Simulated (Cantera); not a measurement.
A freely propagating, adiabatic, planar premixed flame of C2H4 : O2 : N2 = 1 : 2.14 : 8.06 (molar parts), equivalence ratio 1.4, unburnt at 525 K and 1.01 bar; mixture-averaged transport, grid criteria slope 0.08 and curve 0.16, no radiation.

Model: GRI-Mech 3.0 (53 species, 325 reactions), integrated in Cantera. GRI-Mech 3.0 was tuned for natural gas; its chemistry of ethylene as a main component is partial and can be far from experiment. Burning velocities carry a grid error of a few per cent, more on coarse grids.

x: mole fraction of selected species; z is measured from the peak of heat release.

| z (mm) | T (K) | u (m/s) | x C2H4 | x O2 | x C2H | x CO | x CH4 | x NO |
|---|---|---|---|---|---|---|---|---|
| -0.672 | 525 | 2.03 | 0.0892 | 0.191 | <1e-8 | 5.84e-7 | 5.65e-8 | <1e-8 |
| -0.448 | 525 | 2.04 | 0.0891 | 0.191 | <1e-8 | 1.03e-5 | 8.85e-7 | <1e-8 |
| -0.336 | 527 | 2.05 | 0.0889 | 0.190 | <1e-8 | 7.19e-5 | 5.57e-6 | <1e-8 |
| -0.224 | 541 | 2.11 | 0.0881 | 0.188 | <1e-8 | 0.000687 | 4.69e-5 | 1.75e-8 |
| -0.112 | 787 | 3.14 | 0.0774 | 0.166 | <1e-8 | 0.0139 | 0.000773 | 6.39e-7 |
| -0.0560 | 1203 | 4.92 | 0.0532 | 0.127 | 8.68e-8 | 0.0436 | 0.00189 | 2.84e-6 |
| 0 | ? | 6.84 | ? | ? | ? | ? | 0.00196 | ? |
| 0.0560 | 1930 | 8.23 | 0.00465 | 0.0437 | 2.12e-5 | 0.112 | 0.00102 | 1.99e-5 |
| 0.112 | 2093 | 8.97 | 0.000496 | 0.0226 | 2.11e-5 | 0.123 | 0.000328 | 3.71e-5 |
| 0.224 | 2183 | 9.33 | 1.64e-6 | 0.00721 | 1.88e-6 | 0.119 | 1.64e-5 | 6.94e-5 |
| 0.448 | 2211 | 9.40 | <1e-8 | 0.00296 | <1e-8 | 0.109 | 2.80e-8 | 9.37e-5 |
| 0.897 | 2236 | 9.48 | <1e-8 | ? | <1e-8 | 0.106 | <1e-8 | 0.000104 |
| 1.79 | 2268 | 9.60 | <1e-8 | 0.00172 | <1e-8 | 0.106 | <1e-8 | 0.000113 |

Q: Some entries are withheld; supply them.

A: 
- 0, T (K): 1631
- 0, x C2H4: 0.0222
- 0, x O2: 0.0794
- 0, x C2H: 4.35e-6
- 0, x CO: 0.0834
- 0, x NO: 8.34e-6
- 0.897, x O2: 0.00224
